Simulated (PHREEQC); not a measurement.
PHREEQC input (ion-association model, wateq4f.dat):

```
SOLUTION 1
  temp 65
  units mol/kgw
  pH 7 charge
  S(6) 0.00048
  Na 0.00096
  N(-3) 0.071
END
```

Output (species under 1e-08 mol/kgw left out):

```
Initial solution 1.

-----------------------------Solution composition------------------------------

	Elements           Molality       Moles

	N(-3)             7.100e-02   7.100e-02
	Na                9.600e-04   9.600e-04
	S(6)              4.800e-04   4.800e-04

----------------------------Description of solution----------------------------

                                       pH  =   9.967      Charge balance
                                       pe  =   4.000
                        Activity of water  =   0.999
                 Ionic strength (mol/kgw)  =   2.609e-03
                       Mass of water (kg)  =   1.000e+00
                 Total alkalinity (eq/kg)  =   7.100e-02
                       Temperature (°C)  =  65.00
                  Electrical balance (eq)  =  -1.220e-11
 Percent error, 100*(Cat-|An|)/(Cat+|An|)  =  -0.00
                               Iterations  =   8
                                  Total H  = 1.112278e+02
                                  Total O  = 5.550932e+01

----------------------------Distribution of species----------------------------

                                               Log       Log       Log    mole V
   Species          Molality    Activity  Molality  Activity     Gamma  cm³/mol

   OH-             1.184e-03   1.114e-03    -2.926    -2.953    -0.027     (0)
   H2O             5.551e+01   9.987e-01     1.744    -0.001     0.000     18.37
N(-3)         7.100e-02
   NH3             6.982e-02   6.982e-02    -1.156    -1.156     0.000     (0)
   NH4+            1.179e-03   1.109e-03    -2.929    -2.955    -0.026     (0)
   NH4SO4-         5.638e-06   5.311e-06    -5.249    -5.275    -0.026     (0)
Na            9.600e-04
   Na+             9.578e-04   9.017e-04    -3.019    -3.045    -0.026     (0)
   NaSO4-          2.229e-06   2.100e-06    -5.652    -5.678    -0.026     (0)
S(6)          4.800e-04
   SO4-2           4.721e-04   3.716e-04    -3.326    -3.430    -0.104     (0)
   NH4SO4-         5.638e-06   5.311e-06    -5.249    -5.275    -0.026     (0)
   NaSO4-          2.229e-06   2.100e-06    -5.652    -5.678    -0.026     (0)

------------------------------Saturation indices-------------------------------

  Phase               SI** log IAP   log K(338 K,   1 atm)

  H2(g)           -27.93    -31.24   -3.30  H2
  H2O(g)           -0.60     -0.00    0.60  H2O
  Mirabilite      -10.06     -9.53    0.53  Na2SO4:10H2O
  NH3(g)           -2.22     -1.16    1.06  NH3
  O2(g)           -15.45    -18.53   -3.08  O2
  Thenardite       -9.29     -9.52   -0.23  Na2SO4

**For a gas, SI = log10(fugacity). Fugacity = pressure * phi / 1 atm.
  For ideal gases, phi = 1.
```

This is a speciation only: nothing precipitates in the calculation. Away from 25 °C the constants follow the database's enthalpies or fits; those with neither stay at their 25 °C values. Rows of some solids may be left out of the saturation table. The pe isn't typed and stays at its default of 4, so the indices of metals, sulfur and redox gases mean little. Solids whose constants lack an enthalpy keep their 25 °C log K in the table.
